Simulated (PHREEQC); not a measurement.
PHREEQC input (ion-association model, phreeqc.dat):

```
SOLUTION 1
  temp 35
  units mmol/kgw
  pH 7 charge
  N(5) 26
  Cu(2) 13
  S(6) 0.29
  Cl 2.34
  Fe(3) 0.78
END
```

Output (species under 1e-08 mol/kgw left out):

```
Initial solution 1.

-----------------------------Solution composition------------------------------

	Elements           Molality       Moles

	Cl                2.340e-03   2.340e-03
	Cu(2)             1.300e-02   1.300e-02
	Fe(3)             7.800e-04   7.800e-04
	N(5)              2.600e-02   2.600e-02
	S(6)              2.900e-04   2.900e-04

----------------------------Description of solution----------------------------

                                       pH  =   2.939      Charge balance
                                       pe  =   4.000
    Specific Conductance (µS/cm,  35°C)  = 4074
                        Density (g/cm³)  =   0.99612
                               Volume (L)  =   1.00651
                        Activity of water  =   0.999
                 Ionic strength (mol/kgw)  =   4.249e-02
                       Mass of water (kg)  =   1.000e+00
                 Total alkalinity (eq/kg)  =  -2.140e-03
                       Temperature (°C)  =  35.00
                  Electrical balance (eq)  =  -3.230e-15
 Percent error, 100*(Cat-|An|)/(Cat+|An|)  =  -0.00
                               Iterations  =  10
                                  Total H  = 1.110146e+02
                                  Total O  = 5.558615e+01

----------------------------Distribution of species----------------------------

                                               Log       Log       Log    mole V
   Species          Molality    Activity  Molality  Activity     Gamma  cm³/mol

   H+              1.340e-03   1.150e-03    -2.873    -2.939    -0.066      0.00
   H2O             5.551e+01   9.993e-01     1.744    -0.000     0.000     18.12
Cl            2.340e-03
   Cl-             2.274e-03   1.869e-03    -2.643    -2.728    -0.085     18.43
   CuCl+           6.252e-05   5.151e-05    -4.204    -4.288    -0.084     -1.43
   FeCl+2          3.808e-06   1.825e-06    -5.419    -5.739    -0.319     (0)
   CuCl2           5.684e-08   5.740e-08    -7.245    -7.241     0.004     41.14
   FeCl2+          1.348e-08   1.121e-08    -7.870    -7.950    -0.080     (0)
Cu(2)         1.300e-02
   Cu+2            1.284e-02   6.376e-03    -1.891    -2.195    -0.304    -26.26
   CuSO4           9.907e-05   1.000e-04    -4.004    -4.000     0.004     14.18
   CuCl+           6.252e-05   5.151e-05    -4.204    -4.288    -0.084     -1.43
   CuOH+           6.724e-08   5.540e-08    -7.172    -7.257    -0.084     (0)
   CuCl2           5.684e-08   5.740e-08    -7.245    -7.241     0.004     41.14
Fe(3)         7.800e-04
   FeOH+2          4.923e-04   2.360e-04    -3.308    -3.627    -0.319     (0)
   Fe(OH)2+        1.173e-04   9.798e-05    -3.931    -4.009    -0.078     (0)
   Fe+3            9.416e-05   2.379e-05    -4.026    -4.624    -0.597     (0)
   FeSO4+          2.792e-05   2.323e-05    -4.554    -4.634    -0.080     (0)
   Fe2(OH)2+4      2.069e-05   1.005e-06    -4.684    -5.998    -1.314     (0)
   FeCl+2          3.808e-06   1.825e-06    -5.419    -5.739    -0.319     (0)
   Fe3(OH)4+5      9.512e-07   8.422e-09    -6.022    -8.075    -2.053     (0)
   FeHSO4+2        1.544e-07   7.245e-08    -6.811    -7.140    -0.328     (0)
   Fe(SO4)2-       4.585e-08   3.795e-08    -7.339    -7.421    -0.082     (0)
   Fe(OH)3         1.656e-08   1.672e-08    -7.781    -7.777     0.004     (0)
   FeCl2+          1.348e-08   1.121e-08    -7.870    -7.950    -0.080     (0)
N(5)          2.600e-02
   NO3-            2.600e-02   2.119e-02    -1.585    -1.674    -0.089     30.48
S(6)          2.900e-04
   SO4-2           1.506e-04   7.189e-05    -3.822    -4.143    -0.321     16.20
   CuSO4           9.907e-05   1.000e-04    -4.004    -4.000     0.004     14.18
   FeSO4+          2.792e-05   2.323e-05    -4.554    -4.634    -0.080     (0)
   HSO4-           1.218e-05   1.008e-05    -4.914    -4.996    -0.082     40.99
   FeHSO4+2        1.544e-07   7.245e-08    -6.811    -7.140    -0.328     (0)
   Fe(SO4)2-       4.585e-08   3.795e-08    -7.339    -7.421    -0.082     (0)

------------------------------Saturation indices-------------------------------

  Phase               SI** log IAP   log K(308 K,   1 atm)

  Fe(OH)3(a)       -0.70      4.19    4.89  Fe(OH)3
  Goethite          5.54      4.19   -1.34  FeOOH
  H2(g)           -13.95    -17.07   -3.12  H2
  H2O(g)           -1.26     -0.00    1.26  H2O
  Hematite         13.13      8.39   -4.74  Fe2O3
  O2(g)           -52.16    -55.12   -2.96  O2

**For a gas, SI = log10(fugacity). Fugacity = pressure * phi / 1 atm.
  For ideal gases, phi = 1.
```

This is a speciation only: nothing precipitates in the calculation. Saturation is exceeded, for instance for Hematite (slow to form), Goethite (slow to form); the values hold only as long as no solid forms. Rows of some solids may be left out of the saturation table. The pe isn't typed and stays at its default of 4, so the indices of metals, sulfur and redox gases mean little. The printed conductance leaves out ions that have no diffusion coefficient in the database. Solids whose constants lack an enthalpy keep their 25 °C log K in the table.
